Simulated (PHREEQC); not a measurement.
Synthetic water in mmol/kgw, 60 °C, pH 2.58, pe 9.7:

```json
[
 {"constituent": "Na", "mmol/kgw": "1.28"},
 {"constituent": "K", "mmol/kgw": "0.00777"},
 {"constituent": "Ca", "mmol/kgw": "2.01"},
 {"constituent": "Mg", "mmol/kgw": "0.962"},
 {"constituent": "Cl", "mmol/kgw": "1.3"},
 {"constituent": "S(6)", "mmol/kgw": "5.58"},
 {"constituent": "Sr", "mmol/kgw": "0.216"},
 {"constituent": "Pb", "mmol/kgw": "0.157"}
]
```

Na is adjusted to close the charge balance.
Valence states are taken as typed.

Model: ion-association model, phreeqc.dat, run in PHREEQC.

Q: Give the saturation index SI = log(IAP/K) of Gypsum (CaSO4:2H2O), Anglesite (PbSO4), Celestite (SrSO4), before anything precipitates. Which could form?

A: Gypsum -1.07; Anglesite +0.65; Celestite +0.15. Supersaturated: Anglesite, Celestite. (pH 2.58.)

At this temperature some constants are extrapolated from 25 °C, and those without enthalpy data are left unchanged.
